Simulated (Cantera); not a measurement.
Source: NASA polynomial tables (part measured, part estimated), evaluated in Cantera. Values are per mole of reaction as written; species without (g) are pure solids or liquids, kept so even where they would boil at 1 bar.

Problem. Between 300 and 1623 K, where is each reaction favourable under standard conditions?
- 2 LiOH + H2(g) + Cl2(g) ⇌ 2 H2O(g) + 2 LiCl

Solution. 
- 2 LiOH + H2(g) + Cl2(g) ⇌ 2 H2O(g) + 2 LiCl: ΔG° is -347 kJ at 300 K and -380 kJ at 1623 K; it stays negative (K > 1). ΔH° is -368 kJ and ΔS° 7 J/K at 1623 K.
